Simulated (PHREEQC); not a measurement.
Dissolve 0.0033 mol/kgw MnSO4, 0.00054 mol/kgw NiCl2, 0.00013 mol/kgw NaF, 0.0051 mol/kgw Na2SO4 and 0.00075 mol/kgw H2SO4 at 25 °C. Closed to the air; pH follows from the charge balance.

Computed with PHREEQC (ion-association model, wateq4f.dat).

Give the saturation index SI = log(IAP/K) of Morenosite (NiSO4:7H2O), Mirabilite (Na2SO4:10H2O), before anything precipitates. Which could form?

Morenosite -3.73; Mirabilite -5.40. All of them are undersaturated. (pH 3.05.)
